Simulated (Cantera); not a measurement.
An adiabatic, constant-pressure homogeneous reactor starts with C₂H₄ : O₂ : N₂ = 1 : 1.2 : 4.51 (molar parts), at 1750 K and 8.20 bar. Integrator tolerance rtol = 1e-08.

Detailed kinetics in Cantera: GRI-Mech 3.0 (53 species, 325 reactions). GRI-Mech 3.0 was tuned for natural gas; its chemistry of ethylene as a main component is partial and can be far from experiment.

Problem. What does this change do: initial temperature 1750 to 1098 K?

Solution. 
```
quantity                                                            before                                      after
---------------------------------  ---------------------------------------  -----------------------------------------
time of steepest temperature rise                                  1.54 µs                                    11.0 ms
temperature at 1.00 s                                               2833 K                                     2292 K
equilibrium temperature                                             2833 K                                     2292 K
x(C₂H₄) at 1.00 s                    <1e-12 (gas-phase equilibrium <1e-12)      <1e-12 (gas-phase equilibrium <1e-12)
x(O₂) at 1.00 s                    3.27e-6 (gas-phase equilibrium 3.27e-6)    1.92e-8 (gas-phase equilibrium 1.92e-8)
x(H₂O₂) at 1.00 s                  2.68e-9 (gas-phase equilibrium 2.68e-9)  6.68e-11 (gas-phase equilibrium 6.68e-11)
x(C₂H₆) at 1.00 s                    <1e-12 (gas-phase equilibrium <1e-12)      <1e-12 (gas-phase equilibrium <1e-12)
x(HO₂) at 1.00 s                   8.03e-9 (gas-phase equilibrium 8.03e-9)  4.40e-11 (gas-phase equilibrium 4.40e-11)
```

Problem. What does this change do: N2 4.51 to 7.6 parts?

Solution. 
| quantity | before | after |
|---|---|---|
| time of steepest temperature rise | 1.54 µs | 1.90 µs |
| temperature at 1.00 s | 2833 K | 2591 K |
| equilibrium temperature | 2833 K | 2591 K |
| x(C₂H₄) at 1.00 s | <1e-12 (gas-phase equilibrium <1e-12) | <1e-12 (gas-phase equilibrium <1e-12) |
| x(O₂) at 1.00 s | 3.27e-6 (gas-phase equilibrium 3.27e-6) | 4.28e-7 (gas-phase equilibrium 4.28e-7) |
| x(H₂O₂) at 1.00 s | 2.68e-9 (gas-phase equilibrium 2.68e-9) | 4.59e-10 (gas-phase equilibrium 4.59e-10) |
| x(C₂H₆) at 1.00 s | <1e-12 (gas-phase equilibrium <1e-12) | <1e-12 (gas-phase equilibrium <1e-12) |
| x(HO₂) at 1.00 s | 8.03e-9 (gas-phase equilibrium 8.03e-9) | 8.79e-10 (gas-phase equilibrium 8.79e-10) |
